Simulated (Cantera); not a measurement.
What does this Cantera script print?

```python
import numpy as np
import cantera as ct

gas_names = """
    CL CLO CL2 Fe FeCL FeCL2 FeCL3 FeO Fe2CL4 Fe2CL6 N NO NO2 NO3 N2 N2O O O2 O3
""".split()
cond_names = """
    Fe(a) Fe(c) Fe(d) Fe(L) FeCL2(s) FeCL2(L) FeCL3(s) FeCL3(L) FeO(s) FeO(L) Fe2O3(s) Fe3O4(s)
""".split()


# ... load() reads the species with a 1 bar reference pressure and builds the phases ...
atoms = {
    'FeCl2': {'Fe': 1, 'CL': 2},
    'O2': {'O': 2},
    'N2': {'N': 2},
}
top_T = {'Fe2O3(s)': 1830, 'Fe3O4(s)': 1870}  # K; cautious upper limits of use, not melting points


# ... equilibrate(T, P, feed) seeds the gas with the atoms and calls Mixture.equilibrate('TP', solver="vcs", rtol=1e-11, max_steps=5000) ...
results = []
P = 13332.2  # Pa
for T in [798, 873, 948, 1023, 1098, 1173, 1248, 1323, 1398, 1473, 1548, 1623, 1698, 1773]:
    for m in [0.044, 0.089, 0.18, 0.37, 0.75, 1.5, 3.1]:
        feed = {'FeCl2': 1, 'O2': m, 'N2': 220}  # mol
        mix = equilibrate(T, P, feed)
        results.append((T, P, feed, dict(zip(mix.species_names, mix.species_moles))))

for T, P, feed, n in results:
    print(f"{T:7g} {feed['O2']:10.4g}  " + (" + ".join(c for c in cond_names if n.get(c, 0) > 1e-12) or "gas only"))
```

It prints:

```
    798      0.044  FeCL2(s) + Fe2O3(s)
    798      0.089  FeCL2(s) + Fe2O3(s)
    798       0.18  FeCL2(s) + Fe2O3(s)
    798       0.37  Fe2O3(s)
    798       0.75  Fe2O3(s)
    798        1.5  Fe2O3(s)
    798        3.1  Fe2O3(s)
    873      0.044  Fe3O4(s)
    873      0.089  Fe2O3(s) + Fe3O4(s)
    873       0.18  Fe2O3(s)
    873       0.37  Fe2O3(s)
    873       0.75  Fe2O3(s)
    873        1.5  Fe2O3(s)
    873        3.1  Fe2O3(s)
    948      0.044  Fe3O4(s)
    948      0.089  Fe2O3(s)
    948       0.18  Fe2O3(s)
    948       0.37  Fe2O3(s)
    948       0.75  Fe2O3(s)
    948        1.5  Fe2O3(s)
    948        3.1  Fe2O3(s)
   1023      0.044  Fe3O4(s)
   1023      0.089  Fe2O3(s)
   1023       0.18  Fe2O3(s)
   1023       0.37  Fe2O3(s)
   1023       0.75  Fe2O3(s)
   1023        1.5  Fe2O3(s)
   1023        3.1  Fe2O3(s)
   1098      0.044  Fe2O3(s)
   1098      0.089  Fe2O3(s)
   1098       0.18  Fe2O3(s)
   1098       0.37  Fe2O3(s)
   1098       0.75  Fe2O3(s)
   1098        1.5  Fe2O3(s)
   1098        3.1  Fe2O3(s)
   1173      0.044  Fe2O3(s)
   1173      0.089  Fe2O3(s)
   1173       0.18  Fe2O3(s)
   1173       0.37  Fe2O3(s)
   1173       0.75  Fe2O3(s)
   1173        1.5  Fe2O3(s)
   1173        3.1  Fe2O3(s)
   1248      0.044  Fe2O3(s)
   1248      0.089  Fe2O3(s)
   1248       0.18  Fe2O3(s)
   1248       0.37  Fe2O3(s)
   1248       0.75  Fe2O3(s)
   1248        1.5  Fe2O3(s)
   1248        3.1  Fe2O3(s)
   1323      0.044  Fe3O4(s)
   1323      0.089  Fe3O4(s)
   1323       0.18  Fe2O3(s)
   1323       0.37  Fe2O3(s)
   1323       0.75  Fe2O3(s)
   1323        1.5  Fe2O3(s)
   1323        3.1  Fe2O3(s)
   1398      0.044  Fe3O4(s)
   1398      0.089  Fe3O4(s)
   1398       0.18  Fe3O4(s)
   1398       0.37  Fe3O4(s)
   1398       0.75  Fe2O3(s)
   1398        1.5  Fe2O3(s)
   1398        3.1  Fe2O3(s)
   1473      0.044  Fe3O4(s)
   1473      0.089  Fe3O4(s)
   1473       0.18  Fe3O4(s)
   1473       0.37  Fe3O4(s)
   1473       0.75  Fe3O4(s)
   1473        1.5  Fe3O4(s)
   1473        3.1  Fe3O4(s)
   1548      0.044  Fe3O4(s)
   1548      0.089  Fe3O4(s)
   1548       0.18  Fe3O4(s)
   1548       0.37  Fe3O4(s)
   1548       0.75  Fe3O4(s)
   1548        1.5  Fe3O4(s)
   1548        3.1  Fe3O4(s)
   1623      0.044  Fe3O4(s)
   1623      0.089  Fe3O4(s)
   1623       0.18  Fe3O4(s)
   1623       0.37  Fe3O4(s)
   1623       0.75  Fe3O4(s)
   1623        1.5  Fe3O4(s)
   1623        3.1  Fe3O4(s)
   1698      0.044  Fe3O4(s)
   1698      0.089  Fe3O4(s)
   1698       0.18  Fe3O4(s)
   1698       0.37  Fe3O4(s)
   1698       0.75  Fe3O4(s)
   1698        1.5  Fe3O4(s)
   1698        3.1  Fe3O4(s)
   1773      0.044  FeO(L)
   1773      0.089  FeO(L) + Fe3O4(s)
   1773       0.18  Fe3O4(s)
   1773       0.37  Fe3O4(s)
   1773       0.75  Fe3O4(s)
   1773        1.5  Fe3O4(s)
   1773        3.1  Fe3O4(s)
```

Cantera equilibrium calculation (NASA polynomials, part measured and part estimated; ideal gas, pure solids and liquids). Mutual solubility and eutectic melting of coexisting phases are not modelled. The tables' stoichiometric FeO is somewhat more stable than real wüstite, so its field is too wide. FeO: taken at fixed stoichiometry. Condensed phases not in the tables: FeOCl.
